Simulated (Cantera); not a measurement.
Mixture: C₂H₄ : O₂ : N₂ = 1 : 1.43 : 5.37 (molar parts), equivalence ratio 2.1, at 5.43 atm, adiabatic and at constant pressure. Ignition delay is the time to a rise of 400 K.

Detailed kinetics in Cantera: GRI-Mech 3.0 (53 species, 325 reactions). GRI-Mech 3.0 was tuned for natural gas; its chemistry of ethylene as a main component is partial and can be far from experiment. Where the delays flatten at high temperature, the 400 K rule measures the pace of heat release, not the induction time.

Question: What does this change do: pressure from 5.43 atm to 27.6 atm?

Answer: 
```json
[
 {"quantity": "delay at 1123 K", "before": "6.75 ms", "after": "3.62 ms"},
 {"quantity": "delay at 1323 K", "before": "52.0 µs", "after": "67.5 µs"},
 {"quantity": "delay at 1523 K", "before": "5.95 µs", "after": "2.83 µs"},
 {"quantity": "delay at 1723 K", "before": "2.57 µs", "after": "0.702 µs"},
 {"quantity": "delay at 1923 K", "before": "1.53 µs", "after": "0.356 µs"},
 {"quantity": "apparent activation energy between 1823 and 2023 K", "before": "69 kJ/mol", "after": "83 kJ/mol"}
]
```
The pressure lies above the range GRI-Mech 3.0 was tuned for (to about 10 atm).

Question: What does this change do: pressure from 5.43 atm to 0.819 atm?

Answer: 
| quantity | before | after |
|---|---|---|
| delay at 1123 K | 6.75 ms | 4.65 ms |
| delay at 1323 K | 52.0 µs | 92.0 µs |
| delay at 1523 K | 5.95 µs | 29.0 µs |
| delay at 1723 K | 2.57 µs | 15.1 µs |
| delay at 1923 K | 1.53 µs | 9.48 µs |
| apparent activation energy between 1823 and 2023 K | 69 kJ/mol | 64 kJ/mol |

Question: What does this change do: N2 5.37 to 7.2 parts?

Answer: 
```csv
quantity,before,after
delay at 1123 K,6.75 ms,7.73 ms
delay at 1323 K,52.0 µs,55.4 µs
delay at 1523 K,5.95 µs,6.83 µs
delay at 1723 K,2.57 µs,3.08 µs
delay at 1923 K,1.53 µs,1.86 µs
apparent activation energy between 1823 and 2023 K,69 kJ/mol,68 kJ/mol
```
